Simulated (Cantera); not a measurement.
An adiabatic, constant-pressure homogeneous reactor starts with C₂H₄ : O₂ : N₂ = 1 : 4.17 : 15.7 (molar parts), equivalence ratio 0.72, at 1600 K and 0.257 atm.

Detailed kinetics in Cantera: GRI-Mech 3.0 (53 species, 325 reactions). GRI-Mech 3.0 was tuned for natural gas; its chemistry of ethylene as a main component is partial and can be far from experiment.

Task: Predict: time of steepest temperature rise; temperature at 0.200 s; equilibrium temperature; x(O₂) at 0.200 s; x(H₂) at 0.200 s; x(HO₂) at 0.200 s; x(CO) at 0.200 s.

Result: 
```json
{
  "time_of_steepest_temperature_rise": "94.8 µs",
  "temperature at 0.200 s": "2635 K",
  "equilibrium_temperature": "2635 K",
  "x(O₂) at 0.200 s": "0.0579 (gas-phase equilibrium 0.0579)",
  "x(H₂) at 0.200 s": "0.00661 (gas-phase equilibrium 0.00661)",
  "x(HO₂) at 0.200 s": "4.62e-6 (gas-phase equilibrium 4.62e-6)",
  "x(CO) at 0.200 s": "0.0344 (gas-phase equilibrium 0.0344)"
}
```
